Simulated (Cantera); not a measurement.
Cantera with NASA thermochemical tables; ideal gases at 1 bar, condensed phases pure. Values are per mole of reaction as written; species without (g) are pure solids or liquids, kept so even where they would boil at 1 bar.

Q: Between 598 and 1048 K, where is each reaction favourable under standard conditions?
- Ni3S2 = 3 Ni + 2 S

A: 
- Ni3S2 = 3 Ni + 2 S: ΔG° is 200 kJ at 598 K and 192 kJ at 1048 K; it stays positive (K < 1). ΔH° is 170 kJ and ΔS° -21 J/K at 1048 K.
